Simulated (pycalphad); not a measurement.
**Phase fractions of Ti-11.58Si-4.08Fe (at.%)**

CALPHAD calculation (pycalphad, COST 507 light-alloy database (1999)), 1 atm. These are 1990s assessments: newer ones move some temperatures and phases. Not assessed as a whole: an extrapolation from subsystems, which can miss ternary compounds. Amounts are mole fractions of atoms. Diffusion is slow at the low end, where real alloys seldom reach equilibrium.

```
T (K)  liquid    bcc  SI3TI5  SITI3    hcp   FETI
-----  ------  -----  ------  -----  -----  -----
1600    1.000      -       -      -      -      -
1500        -  0.763   0.237      -      -      -
1400        -  0.750   0.250      -      -      -
1300        -  0.617   0.025  0.358      -      -
1200        -  0.584       -  0.416      -      -
1100        -  0.568       -  0.432      -      -
1000        -  0.556       -  0.444      -      -
900         -  0.401       -  0.452  0.147      -
800         -      -       -  0.456  0.463  0.081
700         -      -       -  0.457  0.462  0.082
600         -      -       -  0.458  0.461  0.082
500         -      -       -  0.459  0.459  0.082
```

Database names, with the compositions (at.%) that they take in these runs: SI3TI5: Ti 64 Si 36; SITI3: Ti 75 Si 25; FETI: Ti 50 Fe 50.
